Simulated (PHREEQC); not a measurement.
Part of a PHREEQC output (ion-association model, wateq4f.dat) (species under 1e-09 mol/kgw left out):

```
Initial solution 1.

-----------------------------Solution composition------------------------------

	Elements           Molality       Moles

	F                 2.038e-01   2.038e-01
	K                 1.500e-03   1.500e-03
	Si                3.900e-04   3.900e-04

----------------------------Description of solution----------------------------

                                       pH  =   1.985      Charge balance
                                       pe  =   4.000
                        Activity of water  =   0.997
                 Ionic strength (mol/kgw)  =   1.334e-02
                       Mass of water (kg)  =   1.000e+00
                 Total alkalinity (eq/kg)  =  -2.023e-01
                       Temperature (°C)  =  25.00
                  Electrical balance (eq)  =   7.589e-19
 Percent error, 100*(Cat-|An|)/(Cat+|An|)  =   0.00
                               Iterations  =  14
                                  Total H  = 1.112132e+02
                                  Total O  = 5.550622e+01

----------------------------Distribution of species----------------------------

                                               Log       Log       Log    mole V
   Species          Molality    Activity  Molality  Activity     Gamma  cm³/mol

   H+              1.145e-02   1.035e-02    -1.941    -1.985    -0.044      0.00
   H2O             5.551e+01   9.970e-01     1.744    -0.001     0.000     18.07
F             2.038e-01
   HF              1.157e-01   1.160e-01    -0.937    -0.936     0.001     (0)
   H2F2            3.496e-02   3.507e-02    -1.456    -1.455     0.001     (0)
   F-              8.423e-03   7.473e-03    -2.075    -2.127    -0.052     (0)
   HF2-            3.749e-03   3.326e-03    -2.426    -2.478    -0.052     (0)
   SiF6-2          3.900e-04   2.472e-04    -3.409    -3.607    -0.198     (0)
K             1.500e-03
   K+              1.500e-03   1.331e-03    -2.824    -2.876    -0.052     (0)
Si            3.900e-04
   SiF6-2          3.900e-04   2.472e-04    -3.409    -3.607    -0.198     (0)

------------------------------Saturation indices-------------------------------

  Phase               SI** log IAP   log K(298 K,   1 atm)

  Chalcedony       -9.54    -13.09   -3.55  SiO2
  Cristobalite     -9.50    -13.09   -3.59  SiO2
  H2(g)           -11.97    -15.12   -3.15  H2
  H2O(g)           -1.51     -0.00    1.51  H2O
  O2(g)           -59.25    -62.14   -2.89  O2
  Quartz           -9.11    -13.09   -3.98  SiO2
  Silicagel       -10.07    -13.09   -3.02  SiO2
  SiO2(a)         -10.38    -13.09   -2.71  SiO2

**For a gas, SI = log10(fugacity). Fugacity = pressure * phi / 1 atm.
  For ideal gases, phi = 1.
```

Q: What share of the F does its main species hold, and what mean charge does dissolved F carry?

A: HF holds 57 % of the F; over all its species the charge per F is -0.06.

Precipitation was switched off in this run. Species that the database lacks are ignored. wateq4f.dat counts part of the HF as a dimer, H2F2, which phreeqc.dat doesn't know; its constant is uncertain. SiF6-2 is the database's only silicon fluoride. Rows of some solids may be left out of the saturation table. The pe isn't typed and stays at its default of 4, so the indices of metals, sulfur and redox gases mean little.
